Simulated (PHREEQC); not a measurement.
A solution holds 0.038 mol KH2PO4, 0.0024 mol K2HPO4 and 7.9e-05 mol NaCl per kg of water, at 25 °C. It is in equilibrium with CO2 at log p = 0 (atm). Otherwise closed; pH follows from the charge balance.

Equilibrium calculation in PHREEQC: ion-association model, wateq4f.dat.

The ionic strength comes out as 0.0433 mol/kgw. What activity coefficients do H2PO4-, KHPO4-, Cl-, HPO4-2, K+ get?

H2PO4- 0.84, KHPO4- 0.84, Cl- 0.82, HPO4-2 0.48, K+ 0.82.

No solid was allowed to form. H3PO4, which wateq4f.dat lacks, is added to it with the constant of phreeqc.dat.
